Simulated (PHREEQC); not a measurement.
**Brackish or sea water: an equilibrium model**

Model water analysis in mg/kgw, 25 °C, pH 7.25, pe 1.3:

| constituent | mg/kgw |
|---|---|
| Na | 3630 |
| K | 950 |
| Ca | 361 |
| Mg | 79.3 |
| Cl | 6610 |
| S(6) as SO4 | 793 |
| Alkalinity as HCO3 | 1.19 |
| Mn(2) | 5.75 |
| Sr | 13.1 |

Valence states are taken as typed.

All values are PHREEQC results (ion-association model, wateq4f.dat), not measurements.

Each row changes one thing in this solution. No solid was allowed to form.

```csv
case,ionic strength (mol/kgw),Ca+2 (mol/kgw),SO4-2 (mol/kgw),Mg+2 (mol/kgw),NaSO4- (mol/kgw),CaSO4 (mol/kgw),SI of Celestite (SrSO4),SI of Gypsum (CaSO4:2H2O)
as made,0.218,0.00823,0.00561,0.00291,0.00124,0.000778,-0.53,-0.81
Na from 3630 to 1820 mg/kgw,0.179,0.00808,0.00591,0.00285,(withheld),0.000922,-0.46,-0.74
pH from 7.25 to 7.55 at the same alkalinity,0.218,0.00823,0.00561,0.00291,0.00124,0.000778,-0.53,-0.81
temperature from 25 to 5 °C at the same typed pH,0.219,0.00829,0.00591,0.00303,(withheld),0.000721,-0.45,-0.74
```

Question: Complete the blanks.

Answer: 
- Na from 3630 to 1820 mg/kgw, NaSO4- (mol/kgw): 0.000704
- temperature from 25 to 5 °C at the same typed pH, NaSO4- (mol/kgw): 0.00118

Species that the database lacks are ignored. At this temperature some constants are extrapolated from 25 °C, and those without enthalpy data are left unchanged.
